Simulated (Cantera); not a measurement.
Input: 1 mol Si, a varied amount of O₂, 130 mol H₂, equilibrated at 13300 Pa.

Method: chemical equilibrium by Gibbs-energy minimisation in Cantera with the NASA 1993 tables (ideal gas, pure condensed phases). Candidate condensed phases: H₂O, Si, SiO₂; 18 gas species. Mutual solubility and eutectic melting of coexisting phases are not modelled. The tables hold silica as quartz up to 1696 K and as liquid above; real silica turns to tridymite and cristobalite and melts near 1996 K. The numbers say what is thermodynamically allowed, not how fast it happens.

Stable condensed phases, one row left out:

```
T in K \ n(O₂) in mol
         0.0039 0.0085  0.019  0.041  0.088   0.19   0.42
   1975       A      A      A      A      A      A      A
   1875       A      A      A      A      A      A      A
   1775       A      A      A      A      A      A      A
   1675       A      A      A      A      A      A      A
   1575       A      A      A      A      A      A      A
   1375       A      A      A      B      B      B      B
   1275       B      B      B      B      B      B      B
   1175       B      B      B      B      B      B      B
   1075       B      B      B      B      B      B      B
    975       B      B      B      B      B      B      B
```

A: Si; B: Si + SiO₂.

### Question
Give the row for 1475 K.

### Answer
0.0039: Si; 0.0085: Si; 0.019: Si; 0.041: Si; 0.088: Si; 0.19: Si + SiO₂; 0.42: Si + SiO₂.
